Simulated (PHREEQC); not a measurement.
Predominance of Pb at 10 °C: total Pb 5e-08 mol/kgw, in an inert sodium salt; pH is set by adding NaOH or an inert acid, and the ionic strength runs from 0.0010 to 0.53 mol/kgw over the map. No CO2 enters from the air. The second axis is log10 of total S(6) in mol/kgw; Pb is present as Pb, under 0.21 atm of O2. Only these solids could form: Litharge, Anglesite, Larnakite.  Each point names the form that holds most of the Pb.

Computed with PHREEQC (ion-association model, wateq4f.dat).

```
log total S(6) | pH from 1 to 9 in steps of 0.5
  -0.9 | 2 2 2 2 2 2 2 2 2 2 2 2 2 2 2 2 3
 -1.32 | 1 2 2 2 2 2 2 2 2 2 2 2 2 2 2 3 3
 -1.73 | 1 1 2 2 2 2 2 2 2 2 2 2 2 2 2 3 3
 -2.15 | 1 1 1 1 2 2 2 2 2 2 2 2 2 2 3 3 3
 -2.57 | 1 1 1 1 1 1 1 1 1 1 1 1 1 1 3 3 3
 -2.98 | 1 1 1 1 1 1 1 1 1 1 1 1 1 1 3 3 3
  -3.4 | 1 1 1 1 1 1 1 1 1 1 1 1 1 1 3 3 3
 -3.82 | 1 1 1 1 1 1 1 1 1 1 1 1 1 1 3 3 3
 -4.23 | 1 1 1 1 1 1 1 1 1 1 1 1 1 1 3 3 3
 -4.65 | 1 1 1 1 1 1 1 1 1 1 1 1 1 1 3 3 3
 -5.07 | 1 1 1 1 1 1 1 1 1 1 1 1 1 1 3 3 3
 -5.48 | 1 1 1 1 1 1 1 1 1 1 1 1 1 1 3 3 3
  -5.9 | 1 1 1 1 1 1 1 1 1 1 1 1 1 1 3 3 3
```

Key: 1 = Pb+2, 2 = PbSO4 (aq), 3 = PbOH+.

Phases and species missing from the database can't appear, and slow reactions may keep a real system off this map. Away from 25 °C the constants follow the database's enthalpies or fits; those with neither stay at their 25 °C values.
